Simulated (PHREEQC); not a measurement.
A made-up water analysis in mg/kgw, 25 °C, pH 3.4: Na 2250; K 120; Ca 102; Mg 42.3; Cl 93.4; S(6) as SO4 5670; Sr 26.8; B 13.9.

Valence states are taken as typed.

The numbers come from PHREEQC with the Pitzer model, pitzer.dat.

Each row changes one thing in this solution. No solid was allowed to form.

```tsv
case	HSO4- (mol/kgw)	CaB(OH)4+ (mol/kgw)	MgB(OH)4+ (mol/kgw)	SI of Celestite (SrSO4)	SI of Gypsum (CaSO4:2H2O)
as made	0.000790	4.95e-11	2.42e-11	+0.54	-0.61
temperature from 25 to 10 °C at the same typed pH	___	___	2.55e-11	___	-0.56
Na from 2250 to 6750 mg/kgw	0.000660	4.40e-11	1.97e-11	+0.39	-0.75
```

### Question
Some entries are withheld; supply them.

### Answer

- temperature from 25 to 10 °C at the same typed pH, HSO4- (mol/kgw): 0.000532
- temperature from 25 to 10 °C at the same typed pH, CaB(OH)4+ (mol/kgw): 5.37e-11
- temperature from 25 to 10 °C at the same typed pH, SI of Celestite (SrSO4): +0.50

Some of these states are supersaturated (in Celestite, for instance). At this temperature some constants are extrapolated from 25 °C, and those without enthalpy data are left unchanged.
